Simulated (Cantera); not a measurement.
Cantera run:

```python
import numpy as np
import cantera as ct

gas_names = """
    C CN CO CO2 C2 CCN CNC C2N2 C2O C3 C3O2 C4 C4N2 C5 Cu CuO Cu2 N NCO NO NO2 NO3 N2 N2O O O2 O3
""".split()
cond_names = """
    C(gr) Cu(cr) Cu(L) CuO(s) Cu2O(s) Cu2O(L)
""".split()


# ... load() reads the species with a 1 bar reference pressure and builds the phases ...
atoms = {
    'CuO': {'Cu': 1, 'O': 1},
    'C': {'C': 1},
    'N2': {'N': 2},
    'CO': {'C': 1, 'O': 1},
}
top_T = {'C(gr)': 4500, 'CuO(s)': 1390}  # K; cautious upper limits of use, not melting points


# ... equilibrate(T, P, feed) seeds the gas with the atoms and calls Mixture.equilibrate('TP', solver="vcs", rtol=1e-11, max_steps=5000) ...
results = []
feed = {'CuO': 1, 'C': 2.1, 'N2': 2.1, 'CO': 1.1}  # mol
T = 1123.15  # K
P = 170000  # Pa
mix = equilibrate(T, P, feed)
results.append((T, P, feed, dict(zip(mix.species_names, mix.species_moles))))
x = sorted(zip(gas.X, gas.species_names), reverse=True)
print(f"T = {T:g} K  P = {P:g} Pa  gas = {mix.phase_moles(0):.4g} mol")
print("   x: " + "  ".join(f"{s} {v:.3e}" for v, s in x if v > 1e-06))
print("   condensed (mol): " + ("  ".join(f"{mix.phase(i).name} {mix.phase_moles(i):.4g}"
      for i in range(1, mix.n_phases) if mix.phase_moles(i) > 1e-12) or "none"))
```

Output:

```
T = 1123.15 K  P = 170000 Pa  gas = 4.108 mol
   x: N2 5.111e-01  CO 4.666e-01  CO2 2.229e-02
   condensed (mol): C(gr) 1.192  Cu(cr) 1
```

Method: chemical equilibrium by Gibbs-energy minimisation in Cantera with the NASA 1993 tables (ideal gas, pure condensed phases).
